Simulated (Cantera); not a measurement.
Charge: 1 mol SiC, 0.0012 mol O2, a varied amount of N2, equilibrated at 1.00 bar.

Cantera equilibrium calculation (NASA polynomials, part measured and part estimated; ideal gas, pure solids and liquids). Candidate condensed phases: C, Si, SiC, SiO2, Si2N2O, Si3N4; 34 gas species. Mutual solubility and eutectic melting of coexisting phases are not modelled. Equilibrium is a limit: real reactors are often held back by kinetics, nucleation or transport.

Question: What condenses at these points (T in K, n(N2) in mol): (2100, 130); (1550, 44); (1850, 310); (1850, 260); (2050, 53); (1550, 75)?

Answer: 
```json
[
 {"T (K)": "2100", "n(N2) in mol": "130", "condensed phases": "SiC", "Si condensed (%)": "99.7"},
 {"T (K)": "1550", "n(N2) in mol": "44", "condensed phases": "C + Si3N4", "Si condensed (%)": "100.0"},
 {"T (K)": "1850", "n(N2) in mol": "310", "condensed phases": "SiC + Si3N4", "Si condensed (%)": "100.0"},
 {"T (K)": "1850", "n(N2) in mol": "260", "condensed phases": "SiC + Si3N4", "Si condensed (%)": "100.0"},
 {"T (K)": "2050", "n(N2) in mol": "53", "condensed phases": "SiC", "Si condensed (%)": "99.8"},
 {"T (K)": "1550", "n(N2) in mol": "75", "condensed phases": "C + Si3N4", "Si condensed (%)": "100.0"}
]
```
